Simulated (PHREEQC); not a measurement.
Part of a PHREEQC output (ion-association model, wateq4f.dat) (species under 1e-09 mol/kgw left out):

```
Initial solution 1.

-----------------------------Solution composition------------------------------

	Elements           Molality       Moles

	B                 2.160e-02   2.160e-02
	Cl                4.000e-02   4.000e-02
	Na                5.080e-02   5.080e-02
	P                 3.000e-03   3.000e-03

----------------------------Description of solution----------------------------

                                       pH  =   8.639      Charge balance
                                       pe  =   4.000
                        Activity of water  =   0.998
                 Ionic strength (mol/kgw)  =   5.349e-02
                       Mass of water (kg)  =   1.000e+00
                 Total alkalinity (eq/kg)  =   7.800e-03
                       Temperature (°C)  =  20.00
                  Electrical balance (eq)  =   6.336e-13
 Percent error, 100*(Cat-|An|)/(Cat+|An|)  =   0.00
                               Iterations  =   8
                                  Total H  = 1.110754e+02
                                  Total O  = 5.558302e+01

----------------------------Distribution of species----------------------------

                                               Log       Log       Log    mole V
   Species          Molality    Activity  Molality  Activity     Gamma  cm³/mol

   OH-             3.650e-06   2.950e-06    -5.438    -5.530    -0.092     (0)
   H+              2.696e-09   2.297e-09    -8.569    -8.639    -0.070      0.00
   H2O             5.551e+01   9.980e-01     1.744    -0.001     0.000     18.05
B             2.160e-02
   H3BO3           1.675e-02   1.695e-02    -1.776    -1.771     0.005     (0)
   H2BO3-          4.854e-03   3.871e-03    -2.314    -2.412    -0.098     (0)
Cl            4.000e-02
   Cl-             4.000e-02   3.239e-02    -1.398    -1.490    -0.092     (0)
Na            5.080e-02
   Na+             5.067e-02   4.159e-02    -1.295    -1.381    -0.086     (0)
   NaHPO4-         1.264e-04   1.044e-04    -3.898    -3.981    -0.083     (0)
P             3.000e-03
   HPO4-2          2.813e-03   1.288e-03    -2.551    -2.890    -0.339     (0)
   NaHPO4-         1.264e-04   1.044e-04    -3.898    -3.981    -0.083     (0)
   H2PO4-          5.934e-05   4.902e-05    -4.227    -4.310    -0.083     (0)
   PO4-3           1.324e-06   2.283e-07    -5.878    -6.641    -0.763     (0)

------------------------------Saturation indices-------------------------------

  Phase               SI** log IAP   log K(293 K,   1 atm)

  H2(g)           -25.28    -28.41   -3.13  H2
  H2O(g)           -1.64     -0.00    1.64  H2O
  Halite           -4.44     -2.87    1.57  NaCl
  O2(g)           -34.36    -37.21   -2.85  O2

**For a gas, SI = log10(fugacity). Fugacity = pressure * phi / 1 atm.
  For ideal gases, phi = 1.
```

Q: What share of the P does its main species hold, and what mean charge does dissolved P carry?

A: HPO4-2 holds 94 % of the P; over all its species the charge per P is -1.94.

Precipitation was switched off in this run. Complexes and solids missing from the database can't appear. H3PO4, which wateq4f.dat lacks, is added to it with the constant of phreeqc.dat. Rows of some solids may be left out of the saturation table. The pe isn't typed and stays at its default of 4, so the indices of metals, sulfur and redox gases mean little.
